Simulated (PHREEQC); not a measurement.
## Buffer: speciation

A solution holds 0.0032 mol NaHSO4, 0.00031 mol Na2SO4 and 0.028 mol NaCl per kg of water, at 25 °C. Closed to the air; pH follows from the charge balance.

All values are PHREEQC results (Pitzer model, pitzer.dat), not measurements.

Problem. Give the saturation index SI = log(IAP/K) of Thenardite (Na2SO4), Halite (NaCl), before anything precipitates. Which could form?

Solution. Thenardite -5.69; Halite -4.79. All of them are undersaturated. (pH 2.62.)
